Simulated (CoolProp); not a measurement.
The fluid at 274 K and 0.197 MPa flows at 0.055 m/s in a round tube of 12.7 mm bore and 1.5 µm roughness, fully developed (64/Re and Nu = 3.66 if laminar; Colebrook and Gnielinski if turbulent). The same conditions are run with several fluids, on thermodynamics alone (safety and materials aside).

Computed with CoolProp (reference Helmholtz-energy equation of state of each fluid (n-dodecane: Lemmon 2004; methanol: de Reuck 1993; o-xylene: Zhou 2012; ethanol: Schroeder 2014; n-heptane: Span 2003)).

```
fluid       Reynolds number  Darcy friction factor  pressure drop (Pa/m)  heat-transfer coefficient (W/(m² K))  mass flow (kg/h)
----------  ---------------  ---------------------  --------------------  ------------------------------------  ----------------
n-dodecane              240                  0.267                  24.3                                  40.7              19.2
methanol                [?]                 0.0900                  8.67                                  59.0              20.3
o-xylene                573                  0.112                   [?]                                   [?]              22.5
ethanol                 315                    [?]                  19.5                                  48.6               [?]
n-heptane               [?]                    [?]                  5.65                                  37.3              17.6
```

Complete the blanks.


- methanol, Reynolds number: 711
- o-xylene, pressure drop (Pa/m): 11.9
- o-xylene, heat-transfer coefficient (W/(m² K)): 39.3
- ethanol, Darcy friction factor: 0.203
- ethanol, mass flow (kg/h): 20.2
- n-heptane, Reynolds number: 944
- n-heptane, Darcy friction factor: 0.0678

Transport values come from each fluid's own correlations.
